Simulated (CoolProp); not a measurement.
The fluid at 181.34 K and 0.366 MPa flows at 0.059 m/s in a round tube of 100 mm bore and 45 µm roughness, fully developed (64/Re and Nu = 3.66 if laminar; Colebrook and Gnielinski if turbulent). The same conditions are run with several fluids, on thermodynamics alone (safety and materials aside).

Model: reference Helmholtz-energy equation of state of each fluid (R124: de Vries 1995; R125: Lemmon 2005; R1234yf: Lemmon 2022; propylene: Lemmon 2013; C3F8 (R218): Lemmon 2006), in CoolProp.

| fluid | Reynolds number | Darcy friction factor | pressure drop (Pa/m) | heat-transfer coefficient (W/(m² K)) | mass flow (kg/h) |
|---|---|---|---|---|---|
| R124 | … | 0.0361 | 1.06 | … | 2830 |
| R125 | 10500 | 0.0312 | 0.902 | 101 | 2770 |
| R1234yf | 9940 | … | 0.785 | 91.2 | 2380 |
| propylene | 11300 | 0.0307 | 0.354 | 122 | 1110 |
| C3F8 (R218) | … | 0.0333 | 1.05 | … | 3020 |

Question: Complete the blanks.

Answer: 
- R124, Reynolds number: 5970
- R124, heat-transfer coefficient (W/(m² K)): 68.8
- R1234yf, Darcy friction factor: 0.0316
- C3F8 (R218), Reynolds number: 8080
- C3F8 (R218), heat-transfer coefficient (W/(m² K)): 65.2

Transport values come from each fluid's own correlations; those of R124, R1234yf, propylene, C3F8 (R218) are estimates that may be off by 10 % or more.
